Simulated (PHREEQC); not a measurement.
PHREEQC input (ion-association model, phreeqc.dat):

```
SOLUTION 1
  temp 25
  units mol/kgw
  pH 7 charge
  Cl 0.19
  S(6) 0.02326
  Cu(2) 0.00026
  Mg 0.023
END
```

Output (species under 1e-08 mol/kgw left out):

```
Initial solution 1.

-----------------------------Solution composition------------------------------

	Elements           Molality       Moles

	Cl                1.900e-01   1.900e-01
	Cu(2)             2.600e-04   2.600e-04
	Mg                2.300e-02   2.300e-02
	S(6)              2.326e-02   2.326e-02

----------------------------Description of solution----------------------------

                                       pH  =   0.867      Charge balance
                                       pe  =   4.000
    Specific Conductance (µS/cm,  25°C)  = 60236
                        Density (g/cm³)  =   1.00289
                               Volume (L)  =   1.00683
                        Activity of water  =   0.993
                 Ionic strength (mol/kgw)  =   2.406e-01
                       Mass of water (kg)  =   1.000e+00
                 Total alkalinity (eq/kg)  =  -1.900e-01
                       Temperature (°C)  =  25.00
                  Electrical balance (eq)  =   3.296e-17
 Percent error, 100*(Cat-|An|)/(Cat+|An|)  =   0.00
                               Iterations  =   9
                                  Total H  = 1.112024e+02
                                  Total O  = 5.559926e+01

----------------------------Distribution of species----------------------------

                                               Log       Log       Log    mole V
   Species          Molality    Activity  Molality  Activity     Gamma  cm³/mol

   H+              1.720e-01   1.360e-01    -0.764    -0.867    -0.102      0.00
   H2O             5.551e+01   9.931e-01     1.744    -0.003     0.000     18.07
Cl            1.900e-01
   Cl-             1.900e-01   1.333e-01    -0.721    -0.875    -0.154     18.50
   CuCl+           3.348e-05   2.359e-05    -4.475    -4.627    -0.152      1.21
   CuCl2           1.598e-06   1.689e-06    -5.796    -5.772     0.024     31.02
Cu(2)         2.600e-04
   Cu+2            2.121e-04   6.574e-05    -3.673    -4.182    -0.509    -25.70
   CuCl+           3.348e-05   2.359e-05    -4.475    -4.627    -0.152      1.21
   CuSO4           1.278e-05   1.350e-05    -4.894    -4.870     0.024     13.09
   CuCl2           1.598e-06   1.689e-06    -5.796    -5.772     0.024     31.02
Mg            2.300e-02
   Mg+2            2.143e-02   7.055e-03    -1.669    -2.151    -0.482    -20.86
   MgSO4           1.574e-03   1.664e-03    -2.803    -2.779     0.024      5.84
S(6)          2.326e-02
   HSO4-           1.799e-02   1.330e-02    -1.745    -1.876    -0.131     40.69
   SO4-2           3.686e-03   1.006e-03    -2.433    -2.997    -0.564     16.25
   MgSO4           1.574e-03   1.664e-03    -2.803    -2.779     0.024      5.84
   CuSO4           1.278e-05   1.350e-05    -4.894    -4.870     0.024     13.09

------------------------------Saturation indices-------------------------------

  Phase               SI** log IAP   log K(298 K,   1 atm)

  H2(g)            -9.78    -12.88   -3.10  H2
  H2O(g)           -1.51     -0.00    1.50  H2O
  O2(g)           -63.73    -66.62   -2.89  O2

**For a gas, SI = log10(fugacity). Fugacity = pressure * phi / 1 atm.
  For ideal gases, phi = 1.
```

No solid was allowed to form. Rows of some solids may be left out of the saturation table. The pe isn't typed and stays at its default of 4, so the indices of metals, sulfur and redox gases mean little.
